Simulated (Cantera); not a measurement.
Reactions in the system H-N-O-Sr

Source: NASA polynomial tables (part measured, part estimated), evaluated in Cantera. Values are per mole of reaction as written; species without (g) are pure solids or liquids, kept so even where they would boil at 1 bar.

5 O2(g) + 4 NH3(g) + 6 SrO → 4 NO(g) + 6 Sr(OH)2

```
T (K)  ΔH° (kJ)  ΔS° (J/K)  ΔG° (kJ)  log10 K    condensed phases
-----  --------  ---------  --------  -------  ------------------
300     -1712.3     -704.6   -1500.9   261.33  SrO(s), Sr(OH)2(s)
1175    -1384.9     -293.3   -1040.2    46.24  SrO(s), Sr(OH)2(l)
1275    -1353.2     -267.5   -1012.2    41.47  SrO(s), Sr(OH)2(l)
1375    -1322.8     -244.5    -986.7    37.48  SrO(s), Sr(OH)2(l)
1475    -1293.5     -223.9    -963.3    34.11  SrO(s), Sr(OH)2(l)
1575    -1265.3     -205.4    -941.8    31.23  SrO(s), Sr(OH)2(l)
1675    -1238.1     -188.7    -922.1    28.76  SrO(s), Sr(OH)2(l)
1775    -1212.0     -173.5    -904.0    26.60  SrO(s), Sr(OH)2(l)
1875    -1186.8     -159.7    -887.4    24.72  SrO(s), Sr(OH)2(l)
```
